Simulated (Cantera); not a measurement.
Input: 1 mol c-C₄F₈, held at 3100 K and 85000 Pa.

Equilibrium computed with Cantera from the NASA thermochemical tables; the gas is ideal and each condensed phase is pure. Candidate condensed phases: C; 13 gas species. The feed counts by its element totals alone. The tables' values for C₂F₄ are old estimates; treat these amounts as uncertain. Gases not in the tables: C₂F₆ and larger saturated fluorocarbons. Equilibrium is a limit: real reactors are often held back by kinetics, nucleation or transport.

Base state: CF₂ 0.509, F 0.400, CF 0.0565, CF₄ 0.0166, CF₃ 0.0162, C₃ 0.00103, C₂F₂ 0.000376, C 0.000150 (mole fractions); condensed: C(graphite).

What changes in the equilibrium state with this change: temperature from 3100 K to 800 K?


| species | before | after |
|---|---|---|
| CF₄ | 0.0166 | 1.00 |
| CF₂ | 0.509 | <1e-9 |
| F | 0.400 | <1e-9 |
| CF | 0.0565 | <1e-9 |
| CF₃ | 0.0162 | <1e-9 |
| C₃ | 0.00103 | <1e-9 |
| C₂F₂ | 0.000376 | <1e-9 |
| C | 0.000150 | <1e-9 |
| C₂ | 0.000107 | <1e-9 |
| C₂F₄ | 3.56e-5 | <1e-9 |
| C(graphite), mol | 0.967 | 2.00 |
Condensed phases not in the tables: fluorocarbon polymer.
